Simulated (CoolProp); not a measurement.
The fluid at 298.15 K and 0.0211 MPa is throttled through a valve to 0.00923 MPa with no heat exchange. The same conditions are run with several fluids, on thermodynamics alone (safety and materials aside).

Computed with CoolProp (reference Helmholtz-energy equation of state of each fluid (n-perfluorohexane: Gao 2022; R1123: Akasaka 2020; n-pentane: Thol 2019; n-perfluoropentane: Gao 2022; dry air: Lemmon 2000)). Blends and air are pseudo-pure fits.

```tsv
fluid	temperature change (K)	final density (kg/m³)
n-perfluorohexane	-0.3	…
R1123	-0.2	0.306
n-pentane	-0.4	…
n-perfluoropentane	-0.2	…
dry air	…	…
```

**Question.** What belongs in the gaps?

**Answer.** 
- n-perfluorohexane, final density (kg/m³): 1.27
- n-pentane, final density (kg/m³): 0.270
- n-perfluoropentane, final density (kg/m³): 1.08
- dry air, temperature change (K): -0.0
- dry air, final density (kg/m³): 0.108
